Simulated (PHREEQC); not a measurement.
Part of a PHREEQC output (ion-association model, phreeqc.dat) (species under 1e-09 mol/kgw left out):

```
Initial solution 1.

-----------------------------Solution composition------------------------------

	Elements           Molality       Moles

	Cl                4.800e-03   4.800e-03
	Cu(2)             3.900e-05   3.900e-05
	Mg                2.400e-03   2.400e-03
	S(6)              3.539e-03   3.539e-03

----------------------------Description of solution----------------------------

                                       pH  =   2.245      Charge balance
                                       pe  =   4.000
    Specific Conductance (µS/cm,  25°C)  = 2924
                        Density (g/cm³)  =   1.01073
                               Volume (L)  =   0.98995
                        Activity of water  =   1.000
                 Ionic strength (mol/kgw)  =   1.489e-02
                       Mass of water (kg)  =   1.000e+00
                 Total alkalinity (eq/kg)  =  -7.000e-03
                       Temperature (°C)  =  25.00
                           Pressure (atm)  = 300.00
                  Electrical balance (eq)  =   7.965e-15
 Percent error, 100*(Cat-|An|)/(Cat+|An|)  =   0.00
                               Iterations  =  10
                                  Total H  = 1.110194e+02
                                  Total O  = 5.552037e+01

----------------------------Distribution of species----------------------------

                                               Log       Log       Log    mole V
   Species          Molality    Activity  Molality  Activity     Gamma  cm³/mol

   H+              6.307e-03   5.685e-03    -2.200    -2.245    -0.045      0.00
   H2O             5.551e+01   9.997e-01     1.744    -0.000     0.000     17.83
Cl            4.800e-03
   Cl-             4.800e-03   4.245e-03    -2.319    -2.372    -0.053     18.33
   CuCl+           2.561e-07   2.267e-07    -6.592    -6.644    -0.053      0.71
Cu(2)         3.900e-05
   Cu+2            3.374e-05   2.139e-05    -4.472    -4.670    -0.198    -23.77
   CuSO4           5.008e-06   5.025e-06    -5.300    -5.299     0.001     13.09
   CuCl+           2.561e-07   2.267e-07    -6.592    -6.644    -0.053      0.71
Mg            2.400e-03
   Mg+2            2.009e-03   1.273e-03    -2.697    -2.895    -0.198    -19.33
   MgSO4           3.908e-04   3.922e-04    -3.408    -3.407     0.001      6.65
S(6)          3.539e-03
   SO4-2           2.451e-03   1.528e-03    -2.611    -2.816    -0.205     13.61
   HSO4-           6.925e-04   6.138e-04    -3.160    -3.212    -0.052     39.76
   MgSO4           3.908e-04   3.922e-04    -3.408    -3.407     0.001      6.65
   CuSO4           5.008e-06   5.025e-06    -5.300    -5.299     0.001     13.09

------------------------------Saturation indices-------------------------------

  Phase               SI** log IAP   log K(298 K, 300 atm)

  H2(g)           -12.54    -15.79   -3.25  H2
  H2O(g)           -1.41     -0.00    1.41  H2O
  O2(g)           -58.02    -61.07   -3.05  O2

**For a gas, SI = log10(fugacity). Fugacity = pressure * phi / 1 atm.
  For ideal gases, phi = 1.
```

Problem. What share of the Cu does its main species hold, and what mean charge does dissolved Cu carry?

Solution. Cu+2 holds 87 % of the Cu; over all its species the charge per Cu is 1.74.

No solid was allowed to form. Under pressure, the constants of complexes without a molar volume in the database are unreliable. Rows of some solids may be left out of the saturation table. The pe isn't typed and stays at its default of 4, so the indices of metals, sulfur and redox gases mean little. Solids without a molar volume get a wrong pressure term in the table.
